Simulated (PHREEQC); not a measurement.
Predominance of Ca at 25 °C: total Ca 8e-06 mol/kgw, in an inert sodium salt; pH is set by adding NaOH or an inert acid, and the ionic strength runs from 0.0011 to 0.62 mol/kgw over the map. No CO2 enters from the air. The second axis is log10 of total P in mol/kgw; Ca is present as Ca, under 0.21 atm of O2. Only these solids could form: Portlandite, Hydroxyapatite.  Each point names the form that holds most of the Ca.

All values are PHREEQC results (ion-association model, wateq4f.dat), not measurements.

```
log total P | pH from 4 to 13 in steps of 0.75
  -1.2 | 1111443333333
 -1.62 | 1111444333333
 -2.03 | 1111142223332
 -2.45 | 1111112222332
 -2.87 | 1111111222222
 -3.28 | 1111111222222
  -3.7 | 1111111222222
 -4.12 | 1111111222222
 -4.53 | 1111111122222
 -4.95 | 1111111122222
 -5.37 | 1111111112222
 -5.78 | 1111111111111
  -6.2 | 1111111111111
```

Key: 1 = Ca+2, 2 = Hydroxyapatite (solid), 3 = CaPO4-, 4 = CaHPO4 (aq).

Phases and species missing from the database can't appear, and slow reactions may keep a real system off this map. H3PO4, which wateq4f.dat lacks, is added to it with the constant of phreeqc.dat.
